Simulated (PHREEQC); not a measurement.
Part of a PHREEQC output (ion-association model, phreeqc.dat) (species under 1e-09 mol/kgw left out):

```
Initial solution 1.

-----------------------------Solution composition------------------------------

	Elements           Molality       Moles

	Cl                2.200e-01   2.200e-01
	Cu(2)             6.000e-05   6.000e-05
	S(6)              6.000e-05   6.000e-05

----------------------------Description of solution----------------------------

                                       pH  =   0.758      Charge balance
                                       pe  =   4.000
    Specific Conductance (µS/cm,  25°C)  = 73205
                        Density (g/cm³)  =   1.00099
                               Volume (L)  =   1.00703
                        Activity of water  =   0.993
                 Ionic strength (mol/kgw)  =   2.201e-01
                       Mass of water (kg)  =   1.000e+00
                 Total alkalinity (eq/kg)  =  -2.200e-01
                       Temperature (°C)  =  25.00
                  Electrical balance (eq)  =   6.153e-16
 Percent error, 100*(Cat-|An|)/(Cat+|An|)  =   0.00
                               Iterations  =  10
                                  Total H  = 1.112324e+02
                                  Total O  = 5.550646e+01

----------------------------Distribution of species----------------------------

                                               Log       Log       Log    mole V
   Species          Molality    Activity  Molality  Activity     Gamma  cm³/mol

   H+              2.199e-01   1.746e-01    -0.658    -0.758    -0.100      0.00
   H2O             5.551e+01   9.925e-01     1.744    -0.003     0.000     18.07
Cl            2.200e-01
   Cl-             2.200e-01   1.558e-01    -0.658    -0.807    -0.150     18.48
   CuCl+           9.396e-06   6.682e-06    -5.027    -5.175    -0.148      1.17
   CuCl2           5.316e-07   5.593e-07    -6.274    -6.252     0.022     31.02
Cu(2)         6.000e-05
   Cu+2            5.006e-05   1.593e-05    -4.300    -4.798    -0.497    -25.73
   CuCl+           9.396e-06   6.682e-06    -5.027    -5.175    -0.148      1.17
   CuCl2           5.316e-07   5.593e-07    -6.274    -6.252     0.022     31.02
   CuSO4           7.026e-09   7.391e-09    -8.153    -8.131     0.022     13.09
S(6)          6.000e-05
   HSO4-           5.194e-05   3.858e-05    -4.284    -4.414    -0.129     40.67
   SO4-2           8.051e-06   2.272e-06    -5.094    -5.644    -0.549     16.16
   CuSO4           7.026e-09   7.391e-09    -8.153    -8.131     0.022     13.09

------------------------------Saturation indices-------------------------------

  Phase               SI** log IAP   log K(298 K,   1 atm)

  H2(g)            -9.56    -12.67   -3.10  H2
  H2O(g)           -1.51     -0.00    1.50  H2O
  O2(g)           -64.16    -67.05   -2.89  O2

**For a gas, SI = log10(fugacity). Fugacity = pressure * phi / 1 atm.
  For ideal gases, phi = 1.
```

Q: What share of the S does its main species hold, and what mean charge does dissolved S carry?

A: HSO4- holds 87 % of the S; over all its species the charge per S is -1.13.

No solid was allowed to form. Rows of some solids may be left out of the saturation table. The pe isn't typed and stays at its default of 4, so the indices of metals, sulfur and redox gases mean little.
